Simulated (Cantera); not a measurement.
Cantera with NASA thermochemical tables; ideal gases at 1 bar, condensed phases pure. Values are per mole of reaction as written; species without (g) are pure solids or liquids, kept so even where they would boil at 1 bar.

2 Cr2O3 + 5 N2(g) ⇌ 6 NO(g) + 4 CrN, with ΔH° = 2348.6 kJ and ΔS° = 295.7 J/K at 300 K.

How far is the shortcut ΔG° ≈ ΔH°(300 K) − T·ΔS°(300 K) from the full temperature-dependent value at 873, 1073, 1273, 1473, 1673 K?


```
T (K)  shortcut (kJ)  full (kJ)  difference (kJ)  difference in log10 K
-----  -------------  ---------  ---------------  ---------------------
873           2090.5     2090.6             -0.1                   0.01
1073          2031.4     2031.7             -0.3                   0.02
1273          1972.2     1972.8             -0.6                   0.02
1473          1913.1     1914.0             -0.9                   0.03
1673          1854.0     1855.1             -1.1                   0.03
```
The shortcut ignores the heat-capacity change of the reaction.
